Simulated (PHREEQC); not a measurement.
## Acid mine or pickling water: an equilibrium model

Model water analysis in mmol/kgw, 25 °C, pH 3.39, pe 10.8: Na 11.3; K 0.246; Ca 1.68; Mg 5.46; Cl 3.47; S(6) 11.8; Fe(3) 0.0228; Ba 0.00746.

Valence states are taken as typed.

Model: ion-association model, phreeqc.dat, run in PHREEQC.

This is a speciation only: nothing precipitates in the calculation.

Q: What ionic strength, charge-balance error, specific conductance does the model give?

A: ionic strength 0.0350 mol/kgw; charge-balance error -1.1 %; specific conductance 2420 µS/cm.

Q: In which forms is Na present?

A: Na+ 98 %, NaSO4- 2.2 % of the Na.

Examples of supersaturated solids here: Barite, Jarosite-K. Others may be too.
